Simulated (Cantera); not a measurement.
Input (Python, Cantera) and output of one run.

```python
import numpy as np
import cantera as ct

gas_names = """
    H H2O2
""".split()
cond_names = """
    Li2O(s) Li2O(L) Li(cr) Li(L)
""".split()


# ... load() reads the species with a 1 bar reference pressure and builds the phases ...
species = {s.name: s for s in load("nasa_gas.yaml", gas_names) + load("nasa_condensed.yaml", cond_names)}
# Each term lists the table entries of one substance; the one whose range holds T is used.
reactions = {
    '2 H(g) + 2 Li2O = H2O2(g) + 4 Li':
        [(-2, ['H']), (-2, ['Li2O(s)', 'Li2O(L)']), (1, ['H2O2']), (4, ['Li(cr)', 'Li(L)'])],
}


def pick(names, T):
    return next(species[n] for n in names if species[n].thermo.min_temp <= T <= species[n].thermo.max_temp)


results = []
for label, terms in reactions.items():
    print(label)
    print("     T/K   dH/kJ  dS/(J/K)   dG/kJ   log10 K")
    for T in [675, 825, 975, 1125, 1275, 1425, 1575, 1725, 1875]:
        used = [(nu, pick(names, T)) for nu, names in terms]
        dH = sum(nu * s.thermo.h(T) for nu, s in used) / 1e6
        dS = sum(nu * s.thermo.s(T) for nu, s in used) / 1e3
        dG = dH - T * dS / 1e3
        logK = -dG * 1e6 / (ct.gas_constant * T * np.log(10))
        results.append((label, T, dH, dS, dG, logK, [s.name for _, s in used]))
        print(f"{T:8g} {dH:8.1f} {dS:8.1f} {dG:8.1f} {logK:8.2f}")
```

It prints:

```
2 H(g) + 2 Li2O = H2O2(g) + 4 Li
     T/K   dH/kJ  dS/(J/K)   dG/kJ   log10 K
     675    632.0     61.7    590.4   -45.69
     825    628.2     56.5    581.5   -36.82
     975    623.3     51.2    573.5   -30.72
    1125    616.9     45.9    565.3   -26.25
    1275    610.5     40.5    558.9   -22.90
    1425    603.5     35.3    553.2   -20.28
    1575    596.4     30.6    548.2   -18.18
    1725    589.3     26.3    544.0   -16.47
    1875    465.1    -41.2    542.4   -15.11
```

Source: NASA polynomial tables (part measured, part estimated), evaluated in Cantera. Condensed species are held in their standard states even where they would react or evaporate.
